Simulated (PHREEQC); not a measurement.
Synthetic water in mmol/kgw, 20 °C, pH 1.86, pe 12.9: Na 131; K 0.666; Ca 6.56; Mg 1.83; Cl 43; S(6) 64.9; Ba 0.02; Cu(2) 2.39; Cd 0.112; Mn(2) 0.74.

Cl is adjusted to close the charge balance.
Valence states are taken as typed.

Computed with PHREEQC (ion-association model, wateq4f.dat).

```csv
quantity,before,after
ionic strength (mol/kgw),0.200,0.186
HSO4- (mol/kgw),0.0176,0.0361
NaSO4- (mol/kgw),0.00643,0.00445
Ca+2 (mol/kgw),0.00387,0.00417
CaSO4 (mol/kgw),0.00243,0.00188
SI of Gypsum (CaSO4:2H2O),-0.30,-0.47
SI of Barite (BaSO4),+2.46,+1.78
```

**Question.** Which change was made?
A) temperature from 20 to 75 °C at the same typed pH
B) Cd from 0.112 to 0.056 mmol/kgw
C) Ca from 6.56 to 13.1 mmol/kgw

**Answer.** A, temperature from 20 to 75 °C at the same typed pH

No solid was allowed to form. Some of these states are supersaturated (in Barite, for instance). Away from 25 °C the constants follow the database's enthalpies or fits; those with neither stay at their 25 °C values.
